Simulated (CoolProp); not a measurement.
The fluid at 312.92 K and 0.0936 MPa is compressed adiabatically to 0.174 MPa with isentropic efficiency 0.8. The same conditions are run with several fluids, on thermodynamics alone (safety and materials aside).

The numbers come from the reference Helmholtz-energy equation of state of each fluid (isopentane: Lemmon 2006; isobutene: Lemmon 2005; sulfur dioxide: Gao 2016; CF4 (R14): Platzer 1990; neopentane: Lemmon 2006) in CoolProp. The equations of Platzer and Polt are older, rougher fits.

```csv
fluid,work (kJ/kg),final temperature (K),final density (kg/m³)
isopentane,27.3,330.0,4.85
isobutene,36.0,335.4,3.62
sulfur dioxide,33.1,364.7,3.73
CF4 (R14),23.8,345.4,5.35
neopentane,27.5,329.5,4.80
```
